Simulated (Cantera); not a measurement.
# Reactions in the system Cr-H-N-O

Source: NASA polynomial tables (part measured, part estimated), evaluated in Cantera. Values are per mole of reaction as written; species without (g) are pure solids or liquids, kept so even where they would boil at 1 bar.

3 NO(g) + 4 Cr2N + NH3(g) = 3 OH(g) + 8 CrN

```
T (K)  ΔH° (kJ)  ΔS° (J/K)  ΔG° (kJ)  log10 K
-----  --------  ---------  --------  -------
675      -526.6     -189.3    -398.8    30.86
825      -523.7     -185.3    -370.8    23.48
975      -523.0     -184.5    -343.1    18.38
1125     -524.1     -185.6    -315.3    14.64
1275     -526.9     -187.9    -287.3    11.77
1425     -531.4     -191.2    -258.9     9.49
1575     -537.4     -195.2    -229.9     7.63
1725     -544.9     -199.8    -200.3     6.07
```
